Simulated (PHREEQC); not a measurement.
PHREEQC input (ion-association model, wateq4f.dat):

```
SOLUTION_SPECIES
  PO4-3 + 3H+ = H3PO4  # constants of phreeqc.dat
    -log_k 21.721
    -delta_h -10.1 kJ
SOLUTION 1
  temp 25
  units mol/kgw
  pH 7 charge
  P 0.303
  Na 0.453
  K 0.52
  F 0.41
END
```

Output (species under 1e-10 mol/kgw left out):

```
Initial solution 1.

-----------------------------Solution composition------------------------------

	Elements           Molality       Moles

	F                 4.100e-01   4.100e-01
	K                 5.200e-01   5.200e-01
	Na                4.530e-01   4.530e-01
	P                 3.030e-01   3.030e-01

----------------------------Description of solution----------------------------

                                       pH  =   7.282      Charge balance
                                       pe  =   4.000
                        Activity of water  =   0.973
                 Ionic strength (mol/kgw)  =   1.090e+00
                       Mass of water (kg)  =   1.000e+00
                 Total alkalinity (eq/kg)  =   2.600e-01
                       Temperature (°C)  =  25.00
                  Electrical balance (eq)  =   9.986e-13
 Percent error, 100*(Cat-|An|)/(Cat+|An|)  =   0.00
                               Iterations  =   9
                                  Total H  = 1.113584e+02
                                  Total O  = 5.671822e+01

----------------------------Distribution of species----------------------------

                                               Log       Log       Log    mole V
   Species          Molality    Activity  Molality  Activity     Gamma  cm³/mol

   OH-             3.256e-07   1.865e-07    -6.487    -6.729    -0.242     (0)
   H+              7.048e-08   5.221e-08    -7.152    -7.282    -0.130      0.00
   H2O             5.551e+01   9.728e-01     1.744    -0.012     0.000     18.07
F             4.100e-01
   F-              3.820e-01   2.188e-01    -0.418    -0.660    -0.242     (0)
   NaF             2.797e-02   3.594e-02    -1.553    -1.444     0.109     (0)
   HF2-            2.511e-05   1.438e-05    -4.600    -4.842    -0.242     (0)
   HF              1.333e-05   1.713e-05    -4.875    -4.766     0.109     (0)
   H2F2            5.951e-10   7.649e-10    -9.225    -9.116     0.109     (0)
K             5.200e-01
   K+              4.909e-01   2.920e-01    -0.309    -0.535    -0.226     (0)
   KHPO4-          2.910e-02   1.893e-02    -1.536    -1.723    -0.187     (0)
Na            4.530e-01
   Na+             3.966e-01   2.855e-01    -0.402    -0.544    -0.143     (0)
   NaHPO4-         2.845e-02   1.851e-02    -1.546    -1.733    -0.187     (0)
   NaF             2.797e-02   3.594e-02    -1.553    -1.444     0.109     (0)
P             3.030e-01
   HPO4-2          2.025e-01   3.325e-02    -0.694    -1.478    -0.785     (0)
   H2PO4-          4.298e-02   2.796e-02    -1.367    -1.553    -0.187     (0)
   KHPO4-          2.910e-02   1.893e-02    -1.536    -1.723    -0.187     (0)
   NaHPO4-         2.845e-02   1.851e-02    -1.546    -1.733    -0.187     (0)
   PO4-3           1.672e-05   2.871e-07    -4.777    -6.542    -1.765     (0)
   H3PO4           1.672e-07   2.149e-07    -6.777    -6.668     0.109     (0)

------------------------------Saturation indices-------------------------------

  Phase               SI** log IAP   log K(298 K,   1 atm)

  H2(g)           -22.56    -25.71   -3.15  H2
  H2O(g)           -1.52     -0.01    1.51  H2O
  O2(g)           -38.08    -40.98   -2.89  O2

**For a gas, SI = log10(fugacity). Fugacity = pressure * phi / 1 atm.
  For ideal gases, phi = 1.
```

Precipitation was switched off in this run. Ionic strength above about 0.7 mol/kgw puts this run outside the model's range. Species that the database lacks are ignored. H3PO4, which wateq4f.dat lacks, is added to it with the constant of phreeqc.dat. Rows of some solids may be left out of the saturation table. The pe isn't typed and stays at its default of 4, so the indices of metals, sulfur and redox gases mean little.
